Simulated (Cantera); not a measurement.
A perfectly stirred reactor is fed with 0.479 % C2H6, 3.74 % O2, 95.8 % N2, equivalence ratio 0.45, at 743 Torr; it is held at 1148 K, and followed from long to short residence time.

Computed with Cantera and GRI-Mech 3.0 (53 species, 325 reactions). The temperature is held fixed by assumption; the heat of reaction is taken as removed at once.

One state of this run: x C2H6 = 0.000915; x O2 = 0.0311; x NO = 2.30e-10; x CH4 = 0.000112; x H2 = 0.00137; x H2O = 0.00682. x: mole fraction; the columns are a selection and need not sum to one.

Task: Which value of τ (s) does it belong to?
A) 0.0016
B) 0.018
C) 0.00074
D) 0.0036

Result: D, 0.0036
